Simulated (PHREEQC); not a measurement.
PHREEQC input (ion-association model, phreeqc.dat):

```
SOLUTION 1
  temp 25
  units mol/kgw
  pH 7 charge
  F 0.00904
  N(-3) 0.0041
  Si 0.00014
  P 0.17
  Cl 0.0081
END
```

Output (species under 1e-08 mol/kgw left out):

```
Initial solution 1.

-----------------------------Solution composition------------------------------

	Elements           Molality       Moles

	Cl                8.100e-03   8.100e-03
	F                 9.040e-03   9.040e-03
	N(-3)             4.100e-03   4.100e-03
	P                 1.700e-01   1.700e-01
	Si                1.400e-04   1.400e-04

----------------------------Description of solution----------------------------

                                       pH  =   1.482      Charge balance
                                       pe  =   4.000
    Specific Conductance (µS/cm,  25°C)  = 13525
                        Density (g/cm³)  =   1.00626
                               Volume (L)  =   1.01088
                        Activity of water  =   0.996
                 Ionic strength (mol/kgw)  =   4.255e-02
                       Mass of water (kg)  =   1.000e+00
                 Total alkalinity (eq/kg)  =  -1.830e-01
                       Temperature (°C)  =  25.00
                  Electrical balance (eq)  =   5.866e-17
 Percent error, 100*(Cat-|An|)/(Cat+|An|)  =   0.00
                               Iterations  =  14
                                  Total H  = 1.115513e+02
                                  Total O  = 5.618622e+01

----------------------------Distribution of species----------------------------

                                               Log       Log       Log    mole V
   Species          Molality    Activity  Molality  Activity     Gamma  cm³/mol

   H+              3.831e-02   3.296e-02    -1.417    -1.482    -0.065      0.00
   H2O             5.551e+01   9.961e-01     1.744    -0.002     0.000     18.07
Cl            8.100e-03
   Cl-             8.100e-03   6.680e-03    -2.092    -2.175    -0.084     18.24
F             9.040e-03
   HF              8.001e-03   8.079e-03    -2.097    -2.093     0.004     12.50
   F-              1.988e-04   1.634e-04    -3.702    -3.787    -0.085     -1.15
   SiF6-2          1.381e-04   6.696e-05    -3.860    -4.174    -0.314     43.23
   HF2-            6.101e-06   5.067e-06    -5.215    -5.295    -0.081     22.23
N(-3)         4.100e-03
   NH4+            4.100e-03   3.333e-03    -2.387    -2.477    -0.090     18.10
P             1.700e-01
   H3PO4           1.362e-01   1.375e-01    -0.866    -0.862     0.004     47.41
   H2PO4-          3.383e-02   2.833e-02    -1.471    -1.548    -0.077     33.42
   HPO4-2          1.101e-07   5.337e-08    -6.958    -7.273    -0.314      7.37
Si            1.400e-04
   SiF6-2          1.381e-04   6.696e-05    -3.860    -4.174    -0.314     43.23
   H4SiO4          1.917e-06   1.936e-06    -5.717    -5.713     0.004     52.08

------------------------------Saturation indices-------------------------------

  Phase               SI** log IAP   log K(298 K,   1 atm)

  Chalcedony       -2.16     -5.71   -3.55  SiO2
  H2(g)           -11.01    -14.11   -3.10  H2
  H2O(g)           -1.50     -0.00    1.50  H2O
  NH3(g)          -12.04    -10.24    1.80  NH3
  O2(g)           -61.26    -64.16   -2.89  O2
  Quartz           -1.73     -5.71   -3.98  SiO2
  SiO2(a)          -3.00     -5.71   -2.71  SiO2

**For a gas, SI = log10(fugacity). Fugacity = pressure * phi / 1 atm.
  For ideal gases, phi = 1.
```

This is a speciation only: nothing precipitates in the calculation. Species that the database lacks are ignored. SiF6-2 is the database's only silicon fluoride. Rows of some solids may be left out of the saturation table. The pe isn't typed and stays at its default of 4, so the indices of metals, sulfur and redox gases mean little.
